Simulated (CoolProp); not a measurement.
The fluid at 400.41 K and 0.81 MPa is throttled through a valve to 0.499 MPa with no heat exchange. The same conditions are run with several fluids, on thermodynamics alone (safety and materials aside).

Computed with CoolProp (reference Helmholtz-energy equation of state of each fluid (sulfur hexafluoride: Guder 2009; sulfur dioxide: Gao 2016; 1-butene: Lemmon 2005; R1234yf: Lemmon 2022; ammonia: Gao 2020)).

Question: Rank sulfur hexafluoride, sulfur dioxide, 1-butene, R1234yf, ammonia by temperature change (K), highest first.

Answer: sulfur hexafluoride (-1.4), R1234yf (-2.5), ammonia (-3.3), 1-butene (-3.5), sulfur dioxide (-4.8)

| fluid | final density (kg/m³) |
|---|---|
| sulfur hexafluoride | 22.4 |
| sulfur dioxide | 10.0 |
| 1-butene | 8.96 |
| R1234yf | 17.9 |
| ammonia | 2.62 |
